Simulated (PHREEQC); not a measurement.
**Spent oxide etchant (model solution)**

Solution (80 °C): 6.7 mmol/kgw NH4HF2, 93 mmol/kgw H2SiF6, 0.15 mmol/kgw H3PO4 and 1.3 mmol/kgw HCl. Closed to the air; pH follows from the charge balance.

Model: ion-association model, phreeqc.dat, run in PHREEQC.

Task: Give the saturation index SI = log(IAP/K) of Quartz (SiO2), Chalcedony (SiO2), SiO2(a) (SiO2), before anything precipitates. Which could form?

Result: Quartz +1.10; Chalcedony +0.82; SiO2(a) +0.13. Supersaturated: Quartz, Chalcedony, SiO2(a). (pH 0.89.)

Away from 25 °C the constants follow the database's enthalpies or fits; those with neither stay at their 25 °C values. SiF6-2 is the database's only silicon fluoride.

A positive SI says that a solid can form, not how fast.
